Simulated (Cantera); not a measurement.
Reactions in the system H-Nb-O

Cantera with NASA thermochemical tables; ideal gases at 1 bar, condensed phases pure. Values are per mole of reaction as written; species without (g) are pure solids or liquids, kept so even where they would boil at 1 bar. NbO: taken at fixed stoichiometry.

H(g) + NbO2(g) ⇌ NbO + OH(g)

```csv
T (K),ΔH° (kJ),ΔS° (J/K),ΔG° (kJ),log10 K
1225,-393.6,-150.8,-208.8,8.90
1275,-393.2,-150.5,-201.3,8.25
1325,-392.7,-150.1,-193.8,7.64
1375,-392.2,-149.8,-186.3,7.08
1425,-391.7,-149.4,-178.8,6.55
1475,-391.2,-149.0,-171.3,6.07
1525,-390.6,-148.7,-163.9,5.61
1575,-390.0,-148.3,-156.5,5.19
1625,-389.4,-147.9,-149.1,4.79
1675,-388.7,-147.5,-141.7,4.42
1725,-388.1,-147.1,-134.3,4.07
```
